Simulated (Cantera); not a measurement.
Thermodynamics of nitride etching, feed Si3N4 + HCl + H2O

Feed: 1 mol Si3N4, 3.1 mol HCl, a varied amount of H2O, held at 133 Pa.

Cantera equilibrium calculation (NASA polynomials, part measured and part estimated; ideal gas, pure solids and liquids). Candidate condensed phases: H2O, NH4Cl, Si, SiO2, Si2N2O, Si3N4; 47 gas species. Mutual solubility and eutectic melting of coexisting phases are not modelled. The tables' values for SiCl3 are old estimates. The tables hold silica as quartz up to 1696 K and as liquid above; real silica turns to tridymite and cristobalite and melts near 1996 K. Rates play no part.

Stable condensed phases:

```
T in °C \ n(H2O) in mol
         0.54 0.92  1.6  2.6  4.5  7.6   13   22
   1627     A    A    A    B    C    C    C    C
   1577     A    A    A    B    C    C    C    C
   1527     A    A    A    B    C    C    C    C
   1477     A    A    A    B    C    C    C    C
   1427     A    A    A    B    C    C    C    C
   1377     D    D    E    B    C    C    C    C
   1327     F    D    E    E    C    C    C    C
   1277     G    G    E    H    H    C    C    C
   1227     G    G    H    H    H    C    C    C
   1177     G    G    H    H    H    C    C    C
```

A: Si; B: gas only; C: SiO2; D: Si + Si2N2O; E: Si2N2O; F: Si + Si2N2O + Si3N4; G: Si2N2O + Si3N4; H: SiO2 + Si2N2O.
